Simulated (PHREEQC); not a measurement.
PHREEQC input (Pitzer model, pitzer.dat):

```
SOLUTION 1
  temp 25
  units mol/kgw
  pH 7 charge
  Br 0.00031
  Li 0.00031
  S(6) 0.00092
END
```

Output (species under 1e-10 mol/kgw left out):

```
Initial solution 1.

-----------------------------Solution composition------------------------------

	Elements           Molality       Moles

	Br                3.100e-04   3.100e-04
	Li                3.100e-04   3.100e-04
	S(6)              9.200e-04   9.200e-04

----------------------------Description of solution----------------------------

                                       pH  =   2.788      Charge balance
                                       pe  =   4.000
    Specific Conductance (µS/cm,  25°C)  = 742
                        Density (g/cm³)  =   0.99714
                               Volume (L)  =   1.00299
                        Activity of water  =   1.000
                 Ionic strength (mol/kgw)  =   2.858e-03
                       Mass of water (kg)  =   1.000e+00
                 Total alkalinity (eq/kg)  =  -1.840e-03
                       Temperature (°C)  =  25.00
                  Electrical balance (eq)  =   3.965e-15
 Percent error, 100*(Cat-|An|)/(Cat+|An|)  =   0.00
                               Iterations  =  11
                         Gamma iterations  =   3
                      Osmotic coefficient  =   0.96593
                         Density of water  =   0.99704
                                  Total H  = 1.110143e+02
                                  Total O  = 5.550990e+01

----------------------------Distribution of species----------------------------

                                                    MacInnes  MacInnes
                                MacInnes       Log       Log       Log    mole V
   Species          Molality    Activity  Molality  Activity     Gamma  cm³/mol

   H+              1.734e-03   1.630e-03    -2.761    -2.788    -0.027      0.00
   H2O             5.551e+01   9.999e-01     1.744    -0.000     0.000     18.07
Br            3.100e-04
   Br-             3.100e-04   2.923e-04    -3.509    -3.534    -0.025     24.69
Li            3.100e-04
   Li+             3.100e-04   2.920e-04    -3.509    -3.535    -0.026     -1.39
S(6)          9.200e-04
   SO4-2           8.142e-04   6.424e-04    -3.089    -3.192    -0.103     14.47
   HSO4-           1.058e-04   9.978e-05    -3.976    -4.001    -0.025     40.30

------------------------------Saturation indices-------------------------------

  Phase               SI** log IAP   log K(298 K,   1 atm)

  H2O(g)           -1.50     -0.00    1.50  H2O

**For a gas, SI = log10(fugacity). Fugacity = pressure * phi / 1 atm.
  For ideal gases, phi = 1.
```

This is a speciation only: nothing precipitates in the calculation. Rows of some solids may be left out of the saturation table. The pe isn't typed and stays at its default of 4, so the indices of metals, sulfur and redox gases mean little.
